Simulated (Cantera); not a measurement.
# Equilibrium for sublimation and decomposition of ceramics: TiN + H₂ + C

Charge: 1 mol TiN, 1.3 mol H₂, 0.0069 mol C, at 2.60 mbar.

Method: chemical equilibrium by Gibbs-energy minimisation in Cantera with the NASA 1993 tables (ideal gas, pure condensed phases). Candidate condensed phases: C, C₆H₆, C₇H₈, C₈H₁₈, Ti, TiC, TiN; 93 gas species. Mutual solubility and eutectic melting of coexisting phases are not modelled. TiN, TiC: taken at fixed stoichiometry. Condensed phases not in the tables: solid solutions among these carbides, nitrides and lower oxides. Rates play no part.

From 1400 K to 2500 K the condensed part is TiC(s) + TiN(s). At 2600 K the condensed part is TiC(s).

```tsv
T (K)	x H₂	x H	x Ti	x N₂	x HCN	n TiC(s)	n TiN(s)
1400	0.997	9.53e-5	<1e-12	0.00264	1.74e-6	0.00690	0.993
1500	0.997	0.000345	2.37e-11	0.00264	1.59e-6	0.00690	0.993
1600	0.996	0.00106	1.28e-9	0.00264	1.47e-6	0.00690	0.993
1700	0.994	0.00288	4.27e-8	0.00264	1.37e-6	0.00690	0.993
1800	0.990	0.00699	9.59e-7	0.00264	1.29e-6	0.00690	0.993
1900	0.982	0.0154	1.55e-5	0.00263	1.22e-6	0.00690	0.993
2000	0.966	0.0313	0.000185	0.00270	1.19e-6	0.00690	0.993
2100	0.936	0.0591	0.00158	0.00335	1.41e-6	0.00690	0.991
2200	0.881	0.104	0.00856	0.00676	2.67e-6	0.00690	0.981
2300	0.781	0.168	0.0330	0.0188	6.82e-6	0.00689	0.943
2400	0.598	0.241	0.106	0.0548	1.70e-5	0.00687	0.802
2500	0.283	0.262	0.303	0.152	3.19e-5	0.00678	0.0434
2600	0.212	0.346	0.294	0.148	0.000116	0.00641	0
```
x: gas mole fraction; n: condensed amount in mol.
